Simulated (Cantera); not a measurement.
**Reactions in the system H-K-O**

Source: NASA polynomial tables (part measured, part estimated), evaluated in Cantera. Values are per mole of reaction as written; species without (g) are pure solids or liquids, kept so even where they would boil at 1 bar.

2 KOH = H₂(g) + 2 K + 2 O(g)

```json
[
 {"T (K)": "523", "ΔH° (kJ)": "1337.2", "ΔS° (J/K)": "408.0", "ΔG° (kJ)": "1123.8", "log10 K": "-112.23", "condensed phases": "KOH(s), K(l)"},
 {"T (K)": "673", "ΔH° (kJ)": "1333.3", "ΔS° (J/K)": "401.6", "ΔG° (kJ)": "1063.0", "log10 K": "-82.51", "condensed phases": "KOH(s), K(l)"},
 {"T (K)": "823", "ΔH° (kJ)": "1311.0", "ΔS° (J/K)": "369.3", "ΔG° (kJ)": "1007.0", "log10 K": "-63.91", "condensed phases": "KOH(l), K(l)"},
 {"T (K)": "973", "ΔH° (kJ)": "1305.8", "ΔS° (J/K)": "363.6", "ΔG° (kJ)": "952.0", "log10 K": "-51.11", "condensed phases": "KOH(l), K(l)"},
 {"T (K)": "1123", "ΔH° (kJ)": "1301.1", "ΔS° (J/K)": "359.1", "ΔG° (kJ)": "897.8", "log10 K": "-41.76", "condensed phases": "KOH(l), K(l)"},
 {"T (K)": "1273", "ΔH° (kJ)": "1296.9", "ΔS° (J/K)": "355.6", "ΔG° (kJ)": "844.2", "log10 K": "-34.64", "condensed phases": "KOH(l), K(l)"}
]
```
